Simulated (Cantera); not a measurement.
A perfectly stirred reactor is fed with 0.545 % C₂H₆, 0.297 % O₂, 99.2 % N₂, at 6.00 bar; it is held at 1325 K, and followed from long to short residence time.

Detailed kinetics in Cantera: GRI-Mech 3.0 (53 species, 325 reactions). GRI-Mech 3.0 stops at C3 and has no aromatics, soot or wall deposition, so with more carbon than oxygen in the feed, carbon stays in small species such as C2H2 where larger ones or solid carbon would form.

x: mole fraction; the columns are a selection and need not sum to one.

| τ (s) | x C₂H₆ | x O₂ | x CO | x CH₂CO | x C₂H₂ | x C₂H₄ |
|---|---|---|---|---|---|---|
| 12 | 9.56e-6 | 3.40e-5 | 0.00312 | (withheld) | 0.00221 | 0.000235 |
| 4.9 | 1.60e-5 | 5.34e-5 | 0.00316 | (withheld) | 0.00226 | 0.000283 |
| 2.0 | 2.62e-5 | 8.09e-5 | 0.00320 | (withheld) | 0.00230 | 0.000350 |
| 0.82 | 4.23e-5 | 0.000120 | 0.00322 | (withheld) | 0.00231 | 0.000443 |
| 0.33 | 6.88e-5 | 0.000179 | 0.00320 | (withheld) | 0.00227 | 0.000574 |
| 0.14 | 0.000110 | 0.000259 | 0.00314 | (withheld) | 0.00217 | 0.000746 |
| 0.056 | 0.000183 | 0.000385 | 0.00300 | (withheld) | 0.00197 | 0.00100 |
| 0.023 | 0.000305 | 0.000566 | 0.00278 | (withheld) | 0.00168 | 0.00134 |
| 0.0094 | 0.000522 | 0.000843 | 0.00240 | (withheld) | 0.00129 | 0.00174 |
| 0.0038 | 0.000916 | 0.00127 | 0.00183 | (withheld) | 0.000855 | 0.00216 |

Question: Fill in the missing entries.

Answer: 
- 12, x CH₂CO: 3.35e-6
- 4.9, x CH₂CO: 6.15e-6
- 2.0, x CH₂CO: 1.06e-5
- 0.82, x CH₂CO: 1.72e-5
- 0.33, x CH₂CO: 2.67e-5
- 0.14, x CH₂CO: 3.88e-5
- 0.056, x CH₂CO: 5.57e-5
- 0.023, x CH₂CO: 7.66e-5
- 0.0094, x CH₂CO: 0.000101
- 0.0038, x CH₂CO: 0.000125
